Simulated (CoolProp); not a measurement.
A single-stage vapour-compression cycle with the fluid: evaporating at 321.15 K (dew point), condensing at 365.15 K (bubble point), superheat 8 K, subcooling 0 K, compressor efficiency 0.85, no pressure losses. The same conditions are run with several fluids, on thermodynamics alone (safety and materials aside).

Model: reference Helmholtz-energy equation of state of each fluid (R236FA: Pan 2012; CF3OCH3 (HFE-143m): Akasaka 2012; isobutane: Bücker 2006; n-heptane: Span 2003; R227EA: Lemmon 2016; R245ca: Zhou 2016), in CoolProp.

Rank R236FA, CF3OCH3 (HFE-143m), isobutane, n-heptane, R227EA, R245ca by cooling COP, highest first.

n-heptane (5.10), R245ca (4.87), isobutane (4.36), R236FA (4.14), CF3OCH3 (HFE-143m) (3.68), R227EA (3.02)

```tsv
fluid	pressure ratio	discharge temperature (K)	refrigerating effect (kJ/kg)	volumetric capacity (kJ/m³)
R236FA	2.96	367.5	77.9	2760
CF3OCH3 (HFE-143m)	2.65	376.6	86.6	4280
isobutane	2.62	368.5	194	3110
n-heptane	4.81	365.1	258	167
R227EA	2.75	368.3	42.0	2810
R245ca	3.41	365.6	134	1590
```

The compression ends wet for: n-heptane.
